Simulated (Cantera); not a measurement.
A perfectly stirred reactor is fed with C₂H₆ : O₂ : N₂ = 1 : 5.47 : 20.6 (molar parts), equivalence ratio 0.64, at 750 Torr; it is adiabatic with a 750 K inlet, and is followed from long to short residence time, starting on the burning branch (τ in s: 0.066, 0.03, 0.013, 0.006, 0.0027, 0.0012, 0.00054, 0.00024, 0.00011, 4.8e-05, 2.2e-05, 9.7e-06).

Computed with Cantera and GRI-Mech 3.0 (53 species, 325 reactions).

Problem. What does this change do: O2 5.47 to 3.4 parts?

Solution. 
```
quantity                                                                       before                                after
------------------------------------------------  -----------------------------------  -----------------------------------
blow-out, bracketed by the residence times tried  burning at 0.110 ms, out at 48.0 µs  burning at 0.110 ms, out at 48.0 µs
x(C₂H₆) at τ = 66.0 ms                                                        4.19e-7                              4.85e-7
x(O₂) at τ = 66.0 ms                                                           0.0708                              0.00377
x(H₂) at τ = 66.0 ms                                                         0.000404                              0.00429
x(O) at τ = 66.0 ms                                                          0.000618                             0.000327
x(C₂H₄) at τ = 66.0 ms                                                        1.12e-6                              1.07e-6
x(C₂H₆) at τ = 0.540 ms                                                       2.12e-5                              2.95e-5
x(O₂) at τ = 0.540 ms                                                          0.0748                               0.0135
x(H₂) at τ = 0.540 ms                                                         0.00323                              0.00990
x(O) at τ = 0.540 ms                                                          0.00499                              0.00235
x(C₂H₄) at τ = 0.540 ms                                                       1.64e-5                              1.85e-5
```
